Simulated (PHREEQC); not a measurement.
1.8 mol of Pyrite (FeS2) reacts with 1 kg of water holding 0.00019 mol/kgw HCl at 25 °C by the database's rate law, with log area -0.1 (m² per mol), exponents 0.67, 0.5 (O2) and -0.11 (H+). O2 is buffered at 0.21 atm. The system is closed to CO2. Solids allowed: Fe(OH)3(a). Others were left out.

All values are PHREEQC results (ion-association model, phreeqc.dat), not measurements.

| time (s) | pH | dissolved Fe (mol/kgw) | dissolved S (mol/kgw) |
|---|---|---|---|
| 312500 | 3.37 | 0.000115 | 0.000229 |
| 625000 | ? | 0.000223 | 0.000445 |
| 937500 | 3.13 | 0.000328 | 0.000655 |
| 1250000 | ? | 0.000431 | 0.000861 |
| 1560000 | 3.02 | 0.000532 | 0.00106 |
| 1880000 | ? | 0.000632 | 0.00126 |
| 2190000 | 2.94 | 0.000731 | 0.00146 |
| 2500000 | 2.91 | 0.000829 | 0.00166 |
| 2810000 | ? | 0.000927 | 0.00185 |
| 3120000 | ? | 0.00102 | 0.00205 |
| 3440000 | 2.83 | 0.00112 | 0.00224 |
| 3750000 | ? | 0.00122 | 0.00243 |
| 4060000 | 2.79 | 0.00131 | 0.00262 |
| 4380000 | ? | 0.00141 | 0.00281 |
| 4690000 | 2.76 | 0.00150 | 0.00300 |
| 5000000 | 2.74 | 0.00159 | 0.00319 |

**Question.** What belongs in the gaps?

**Answer.** 
- 625000, pH: 3.22
- 1250000, pH: 3.07
- 1880000, pH: 2.98
- 2810000, pH: 2.88
- 3120000, pH: 2.86
- 3750000, pH: 2.81
- 4380000, pH: 2.77

Complexes and solids missing from the database can't appear.
